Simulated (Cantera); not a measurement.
Charge: 1 mol CCl4, 5.4 mol H2, held at 2352 °C and 3.90 mbar.

Equilibrium computed with Cantera from the NASA thermochemical tables; the gas is ideal and each condensed phase is pure. Candidate condensed phases: C, C6H6, C7H8, C8H18; 91 gas species. The numbers say what is thermodynamically allowed, not how fast it happens.

Base state: H 0.343, H2 0.255, HCl 0.204, Cl 0.192, C2H2 (acetylene) 0.00456, C3 0.000810, C2H 0.000566, C 0.000219 (mole fractions); condensed: C(graphite).

Q: What changes in the equilibrium state with this change: CCl4 replaced by CHF3?

A: 
```csv
species,before,after
H,0.343,0.369
HF,0,0.329
H2,0.255,0.294
HCl,0.204,0
Cl,0.192,0
F,0,0.00117
CF,0,5.52e-5
C2HCl,5.05e-5,0
C4H2,3.37e-5,3.89e-5
"C(graphite), mol",0.865,0.865
```
